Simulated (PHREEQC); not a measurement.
Consider water at 60 °C with 0.0072 mol HF, 0.034 mol NH4F and 0.002 mol (NH4)2SiF6 per kg of water. Closed to the air; pH follows from the charge balance.

Equilibrium calculation in PHREEQC: ion-association model, phreeqc.dat.

Give the saturation index SI = log(IAP/K) of Chalcedony (SiO2), SiO2(a) (SiO2), Quartz (SiO2), before anything precipitates. Which could form?

Chalcedony -2.95; SiO2(a) -3.68; Quartz -2.62. All of them are undersaturated. (pH 4.10.)

Constants without temperature data keep their 25 °C values here. SiF6-2 is the database's only silicon fluoride.
